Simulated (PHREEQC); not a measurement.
Solution A (0.0061 mol NaHCO3, 0.051 mol K2HPO4 and 0.00063 mol NaCl per kg of water) is mixed with solution B (0.005 mol KH2PO4, 0.012 mol NaOH and 0.00042 mol KCl per kg of water) at 25 °C; shares are by mass of water, 1 kg in all. Oxygen is held at 0.21 atm. The system is closed to CO2. Only these solids could form: Halite, Nahcolite, Natron.

Computed with PHREEQC (ion-association model, wateq4f.dat).

```tsv
share of solution B	pH	HPO4-2 (mol/kgw)	HCO3- (mol/kgw)
0	8.83	0.0474	0.00565
0.1	9.18	0.0434	0.00470
0.2	9.50	(withheld)	(withheld)
0.3	(withheld)	(withheld)	(withheld)
0.4	10.10	0.0305	0.00160
0.5	10.41	0.0258	0.000854
0.6	(withheld)	0.0210	0.000406
0.7	10.98	0.0162	(withheld)
0.8	11.23	0.0115	(withheld)
0.9	11.46	0.00717	2.35e-5
1	11.67	0.00342	0
```

Complete the blanks.


- 0.2, HPO4-2 (mol/kgw): 0.0392
- 0.2, HCO3- (mol/kgw): 0.00363
- 0.3, pH: 9.80
- 0.3, HPO4-2 (mol/kgw): 0.0349
- 0.3, HCO3- (mol/kgw): 0.00257
- 0.6, pH: 10.71
- 0.7, HCO3- (mol/kgw): 0.000181
- 0.8, HCO3- (mol/kgw): 7.41e-5

H3PO4, which wateq4f.dat lacks, is added to it with the constant of phreeqc.dat.
